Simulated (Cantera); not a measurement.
Input (Python, Cantera):

```python
import numpy as np
import cantera as ct

gas = ct.Solution("gri30.yaml")
gas.TPX = 400, 150000, {'CH3OH': 1, 'O2': 1.25, 'N2': 4.7, 'H2O': 2}
flame = ct.FreeFlame(gas, width=0.03)
flame.set_refine_criteria(ratio=3, slope=0.08, curve=0.16)
flame.transport_model = "unity-Lewis-number"
flame.solve(loglevel=0, auto=True)
z, T = flame.grid, flame.T
thick = (T[-1] - T[0]) / np.gradient(T, z).max()
show = ['CH3OH', 'O2', 'H2O', 'O', 'CH2O', 'H2O2']
print(f"laminar burning velocity  {flame.velocity[0] * 100:.3f} cm/s")
print(f"burnt temperature         {T[-1]:.1f} K")
print(f"thermal thickness         {thick * 1e3:.4f} mm")
print(f"grid points               {len(z)}")
z0 = z[flame.heat_release_rate.argmax()]
print(f"{'z/mm':>9s}{'T/K':>9s}{'u/(m/s)':>9s}" + "".join(f"{s:>11s}" for s in show))
rows = []
for k in (-3, -2, -1.5, -1, -0.5, -0.25, 0, 0.25, 0.5, 1, 2, 4, 8):
    zz = z0 + k * thick
    rows.append([k * thick, np.interp(zz, z, T), np.interp(zz, z, flame.velocity),
                 *(np.interp(zz, z, flame.X[gas.species_index(s)]) for s in show)])
    print(f"{rows[-1][0] * 1e3:9.3f}{rows[-1][1]:9.1f}{rows[-1][2]:9.3f}" + "".join(f"{x:11.3e}" for x in rows[-1][3:]))
```

Result:

```
laminar burning velocity  26.149 cm/s
burnt temperature         1856.8 K
thermal thickness         0.4418 mm
grid points               133
     z/mm      T/K  u/(m/s)      CH3OH         O2        H2O          O       CH2O       H2O2
   -1.326    401.0    0.262  1.116e-01  1.396e-01  2.236e-01  2.366e-21  4.639e-06  6.996e-07
   -0.884    406.7    0.266  1.111e-01  1.390e-01  2.242e-01  7.360e-20  3.011e-05  4.527e-06
   -0.663    425.6    0.279  1.093e-01  1.373e-01  2.262e-01  2.677e-18  1.155e-04  1.720e-05
   -0.442    520.4    0.344  1.004e-01  1.282e-01  2.365e-01  1.489e-15  5.502e-04  7.906e-05
   -0.221    882.2    0.601  6.424e-02  9.161e-02  2.781e-01  1.477e-10  2.297e-03  2.905e-04
   -0.110   1194.4    0.839  3.194e-02  5.880e-02  3.152e-01  2.265e-07  3.821e-03  3.615e-04
    0.000   1533.2    1.108  1.856e-03  2.384e-02  3.556e-01  2.299e-04  1.566e-03  1.828e-05
    0.110   1674.4    1.204  6.683e-07  8.557e-03  3.701e-01  8.432e-04  2.862e-06  1.156e-06
    0.221   1736.7    1.243  1.239e-08  4.439e-03  3.734e-01  6.283e-04  9.190e-08  7.773e-07
    0.442   1791.6    1.276  7.861e-11  1.915e-03  3.771e-01  2.879e-04  1.239e-09  3.977e-07
    0.884   1827.0    1.298  1.332e-13  6.421e-04  3.806e-01  9.214e-05  5.097e-10  1.670e-07
    1.767   1844.7    1.308  6.181e-15  1.635e-04  3.827e-01  2.250e-05  4.468e-10  5.435e-08
    3.535   1852.0    1.313  4.769e-15  3.825e-05  3.836e-01  5.183e-06  4.239e-10  1.481e-08
```

Detailed kinetics in Cantera: GRI-Mech 3.0 (53 species, 325 reactions). GRI-Mech 3.0 was tuned for natural gas; its chemistry of methanol as a main component is partial and can be far from experiment. Unity Lewis numbers drop preferential diffusion, which matters most where H2 and H carry the flame. Burning velocities carry a grid error of a few per cent, more on coarse grids.
